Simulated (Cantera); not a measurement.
An isothermal, constant-pressure homogeneous reactor starts with 0.603 % C2H4, 0.465 % O2, 98.9 % N2, at 1498 K and 1430 Torr.

Computed with Cantera and GRI-Mech 3.0 (53 species, 325 reactions). GRI-Mech 3.0 was tuned for natural gas; its chemistry of ethylene as a main component is partial and can be far from experiment.

x: mole fraction; the columns are a selection and need not sum to one.

```tsv
t (s)	x C2H4	x O2	x CH2O	x CO	x H2
0.000200	0.00387	0.00369	5.13e-5	0.000964	0.00170
0.000629	0.000664	0.00125	8.12e-6	0.00403	0.00473
0.00198	0.000155	0.000534	2.02e-6	0.00475	0.00512
0.00623	4.80e-5	0.000230	6.38e-7	0.00503	0.00514
0.0196	1.98e-5	8.56e-5	2.04e-7	0.00515	0.00511
0.0617	1.12e-5	2.48e-5	6.06e-8	0.00518	0.00511
0.194	9.18e-6	3.74e-6	1.80e-8	0.00517	0.00515
0.612	9.08e-6	___	___	0.00512	0.00528
1.92	9.34e-6	<1e-12	___	0.00505	0.00557
6.06	9.57e-6	<1e-12	7.70e-9	0.00520	0.00600
19.1	9.64e-6	<1e-12	4.60e-9	0.00584	0.00672
60.0	9.34e-6	<1e-12	1.64e-9	0.00702	0.00800
```

Some entries are withheld; supply them.


- 0.612, x O2: 4.10e-8
- 0.612, x CH2O: 1.08e-8
- 1.92, x CH2O: 9.76e-9
